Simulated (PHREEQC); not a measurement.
PHREEQC input (Pitzer model, pitzer.dat):

```
SOLUTION 1
  temp 25
  units mol/kgw
  pH 7 charge
  Br 3.1
  Na 3.23
  C(4) 0.13
  Si 0.0017
END
```

Output (species under 1e-08 mol/kgw left out):

```
Initial solution 1.

-----------------------------Solution composition------------------------------

	Elements           Molality       Moles

	Br                3.100e+00   3.100e+00
	C(4)              1.300e-01   1.300e-01
	Na                3.230e+00   3.230e+00
	Si                1.700e-03   1.700e-03

----------------------------Description of solution----------------------------

                                       pH  =   7.421      Charge balance
                                       pe  =   4.000
    Specific Conductance (µS/cm,  25°C)  = 179052
                        Density (g/cm³)  =   1.22105
                               Volume (L)  =   1.08924
                        Activity of water  =   0.879
                 Ionic strength (mol/kgw)  =   3.232e+00
                       Mass of water (kg)  =   1.000e+00
                 Total alkalinity (eq/kg)  =   1.300e-01
                       Total CO2 (mol/kg)  =   1.300e-01
                       Temperature (°C)  =  25.00
                  Electrical balance (eq)  =   1.318e-13
 Percent error, 100*(Cat-|An|)/(Cat+|An|)  =   0.00
                               Iterations  =  17
                         Gamma iterations  =   6
                      Osmotic coefficient  =   1.11202
                         Density of water  =   0.99704
                                  Total H  = 1.111451e+02
                                  Total O  = 5.590094e+01

----------------------------Distribution of species----------------------------

                                                    MacInnes  MacInnes
                                MacInnes       Log       Log       Log    mole V
   Species          Molality    Activity  Molality  Activity     Gamma  cm³/mol

   OH-             6.838e-07   2.346e-07    -6.165    -6.630    -0.465      1.08
   H+              1.556e-08   3.791e-08    -7.808    -7.421     0.387      0.00
   H2O             5.551e+01   8.786e-01     1.744    -0.056     0.000     18.07
Br            3.100e+00
   Br-             3.100e+00   2.021e+00     0.491     0.306    -0.186     25.91
C(4)          1.300e-01
   HCO3-           1.259e-01   3.790e-02    -0.900    -1.421    -0.521     31.75
   CO2             2.074e-03   3.591e-03    -2.683    -2.445     0.238     34.43
   CO3-2           2.038e-03   4.578e-05    -2.691    -4.339    -1.649      4.73
Na            3.230e+00
   Na+             3.230e+00   3.350e+00     0.509     0.525     0.016      0.55
Si            1.700e-03
   H4SiO4          1.665e-03   2.400e-03    -2.779    -2.620     0.159     52.08
   H3SiO4-         3.467e-05   9.336e-06    -4.460    -5.030    -0.570     29.64

------------------------------Saturation indices-------------------------------

  Phase               SI** log IAP   log K(298 K,   1 atm)

  Chalcedony        1.04     -2.51   -3.55  SiO2
  CO2(g)           -0.98     -2.44   -1.47  CO2
  H2O(g)           -1.56     -0.06    1.50  H2O
  Nahcolite        -0.49    -11.24  -10.74  NaHCO3
  Natron           -3.03     -3.85   -0.82  Na2CO3:10H2O
  Quartz            1.47     -2.51   -3.98  SiO2
  SiO2(a)           0.15     -2.51   -2.66  SiO2
  Trona            -3.25    -14.64  -11.38  Na3H(CO3)2:2H2O

**For a gas, SI = log10(fugacity). Fugacity = pressure * phi / 1 atm.
  For ideal gases, phi = 1.
```

Precipitation was switched off in this run. The solution is supersaturated, for example in SiO2(a), so a real one may precipitate; this is no full list. In brines, pH and single-ion activities rest on the MacInnes convention. Rows of some solids may be left out of the saturation table. The pe isn't typed and stays at its default of 4, so the indices of metals, sulfur and redox gases mean little.
